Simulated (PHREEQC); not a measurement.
CaCl2 is added in steps, without added water, to 1 kg of water holding 0.24 mol/kgw H2SO4 and 0.0014 mol/kgw CuSO4, at 83 °C. Oxygen is held at 0.21 atm. The system is closed to CO2. Solids allowed: Gypsum, Portlandite, Tenorite, Brochantite, Antlerite, Atacamite, Chalcanthite. Others were left out.

Base run: PHREEQC, ion-association model, wateq4f.dat. Each further column changes one thing. The table gives pH.

```csv
CaCl2 added (mol),base,H2SO4 from 0.24 to 0.024 mol/kgw,CuSO4 replaced by Cs2SO4 at the same molality,H2SO4 left out,no solid may form
0,0.72,1.64,0.72,4.44,0.72
0.048,0.72,1.62,0.72,4.52,0.72
0.072,0.72,1.62,0.72,4.55,0.72
0.12,0.69,1.60,0.69,4.60,0.72
0.168,0.66,1.58,0.66,4.63,0.73
0.192,0.64,1.58,0.64,4.65,0.73
0.24,0.62,1.57,0.62,4.68,0.73
0.288,0.60,1.56,0.60,4.70,0.73
0.312,0.59,1.56,0.59,4.71,0.73
0.36,0.58,1.55,0.58,4.73,0.73
0.408,0.57,1.55,0.57,4.75,0.73
0.432,0.57,1.54,0.57,4.76,0.73
0.48,0.56,1.54,0.56,4.78,0.73
```

The ionic strength passes 0.7 mol/kgw, the rough limit of the ion-association models, in part of: base; H2SO4 from 0.24 to 0.024 mol/kgw; CuSO4 replaced by Cs2SO4 at the same molality; H2SO4 left out; no solid may form. Away from 25 °C the constants follow the database's enthalpies or fits; those with neither stay at their 25 °C values. In at least one series the solution becomes supersaturated in solids that the run did not let form, among them Gypsum. Solids allowed in the column 'CuSO4 replaced by Cs2SO4 at the same molality': Gypsum, Portlandite.
